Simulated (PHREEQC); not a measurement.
Synthetic water in mg/L, 30 °C, pH 3.04, pe 11.4:

```
constituent               mg/L
-----------------------  -----
Na                         306
K                         3.68
Ca                         222
Mg                        20.4
Cl                         357
S(6) as SO4                881
Cd                        3.67
O(0) (dissolved oxygen)   1.12
Mn(2)                    0.436
Pb                         116
Ba                        2.75
Al                       0.277
```

Valence states are taken as typed.

All values are PHREEQC results (ion-association model, phreeqc.dat), not measurements.

**Question.** The ionic strength comes out as 0.0360 mol/kgw. What activity coefficients do CdCl+, Ba+2, K+, CaHSO4+, Al+3 get?

**Answer.** CdCl+ 0.84, Ba+2 0.49, K+ 0.83, CaHSO4+ 0.84, Al+3 0.27.

No solid was allowed to form. The solution is supersaturated, for example in Barite, Anglesite, so a real one may precipitate; this is no full list. Complexes and solids missing from the database can't appear.
